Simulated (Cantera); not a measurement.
A perfectly stirred reactor is fed with C₂H₄ : O₂ : N₂ : H₂ = 1 : 3.49 : 13.1 : 0.1 (molar parts), at 4.93 atm; it is adiabatic with a 625 K inlet, and is followed from long to short residence time, starting on the burning branch (τ in s: 0.49, 0.18, 0.065, 0.024, 0.0087, 0.0032, 0.0012, 0.00042, 0.00015, 5.6e-05, 2e-05).

Detailed kinetics in Cantera: GRI-Mech 3.0 (53 species, 325 reactions). GRI-Mech 3.0 was tuned for natural gas; its chemistry of ethylene as a main component is partial and can be far from experiment.

One state of this run: T (K) = 2208; x C₂H₄ = 0.000114; x O₂ = 0.0406; x OH = 0.0100; x CH₂CO = 6.28e-5; x CH₃ = 1.94e-5; x H = 0.00435. x: mole fraction; the columns are a selection and need not sum to one.

**Question.** Which value of τ (s) does it belong to?
A. 0.0012
B. 0.024
C. 2.0e-5
D. 5.6e-5

**Answer.** D, 5.6e-5
